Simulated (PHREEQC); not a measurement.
PHREEQC input (ion-association model, phreeqc.dat):

```
SOLUTION 1
  temp 20
  units mmol/kgw
  pH 7 charge
  B 61.5
END
```

Output:

```
Initial solution 1.

-----------------------------Solution composition------------------------------

	Elements           Molality       Moles

	B                 6.150e-02   6.150e-02

----------------------------Description of solution----------------------------

                                       pH  =   5.246      Charge balance
                                       pe  =   4.000
    Specific Conductance (µS/cm,  20°C)  = 1
                        Density (g/cm³)  =   0.99962
                               Volume (L)  =   1.00419
                        Activity of water  =   0.999
                 Ionic strength (mol/kgw)  =   5.695e-06
                       Mass of water (kg)  =   1.000e+00
                 Total alkalinity (eq/kg)  =  -2.095e-15
                       Temperature (°C)  =  20.00
                  Electrical balance (eq)  =   2.095e-15
 Percent error, 100*(Cat-|An|)/(Cat+|An|)  =   0.00
                               Iterations  =   7
                                  Total H  = 1.111969e+02
                                  Total O  = 5.569072e+01

----------------------------Distribution of species----------------------------

                                               Log       Log       Log    mole V
   Species          Molality    Activity  Molality  Activity     Gamma  cm³/mol

   H+              5.695e-06   5.680e-06    -5.244    -5.246    -0.001      0.00
   OH-             1.207e-09   1.204e-09    -8.918    -8.919    -0.001     -4.36
   H2O             5.551e+01   9.990e-01     1.744    -0.000     0.000     18.05
B             6.150e-02
   H3BO3           6.149e-02   6.149e-02    -1.211    -1.211     0.000     38.83
   H2BO3-          5.694e-06   5.678e-06    -5.245    -5.246    -0.001     (0)
H(0)          4.804e-22
   H2              2.402e-22   2.402e-22   -21.619   -21.619     0.000     28.61
O(0)          0.000e+00
   O2              0.000e+00   0.000e+00   -50.783   -50.783     0.000     29.98

------------------------------Saturation indices-------------------------------

  Phase               SI** log IAP   log K(293 K,   1 atm)

  H2(g)           -18.53    -21.62   -3.09  H2
  H2O(g)           -1.63     -0.00    1.63  H2O
  O2(g)           -47.93    -50.78   -2.85  O2

**For a gas, SI = log10(fugacity). Fugacity = pressure * phi / 1 atm.
  For ideal gases, phi = 1.
```

No solid was allowed to form. Species that the database lacks are ignored. Rows of some solids may be left out of the saturation table. The pe isn't typed and stays at its default of 4, so the indices of metals, sulfur and redox gases mean little. The printed conductance leaves out ions that have no diffusion coefficient in the database.
